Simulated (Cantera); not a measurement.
Cantera with NASA thermochemical tables; ideal gases at 1 bar, condensed phases pure. Values are per mole of reaction as written; species without (g) are pure solids or liquids, kept so even where they would boil at 1 bar. VN: taken at fixed stoichiometry.

### Question
Between 1273 and 2173 K, where is each reaction favourable under standard conditions?
- 5 H2(g) + 4 N(g) + 2 V2O5 = 5 H2O2(g) + 4 VN
- 6 OH(g) + 5 VN = 2 NH3(g) + 5 V + 3 NO2(g)
- V2O4 + 4 N2(g) = 4 N2O(g) + 2 V

### Answer
- 5 H2(g) + 4 N(g) + 2 V2O5 = 5 H2O2(g) + 4 VN: ΔG° is 66 kJ at 1273 K and 520 kJ at 2173 K; it stays positive (K < 1). ΔH° is -588 kJ and ΔS° -510 J/K at 2173 K.
- 6 OH(g) + 5 VN = 2 NH3(g) + 5 V + 3 NO2(g): ΔG° is 956 kJ at 1273 K and 1058 kJ at 2173 K; it stays positive (K < 1). ΔH° is 808 kJ and ΔS° -115 J/K at 2173 K.
- V2O4 + 4 N2(g) = 4 N2O(g) + 2 V: ΔG° is 1712 kJ at 1273 K and 1724 kJ at 2173 K; it stays positive (K < 1). ΔH° is 1603 kJ and ΔS° -55 J/K at 2173 K.
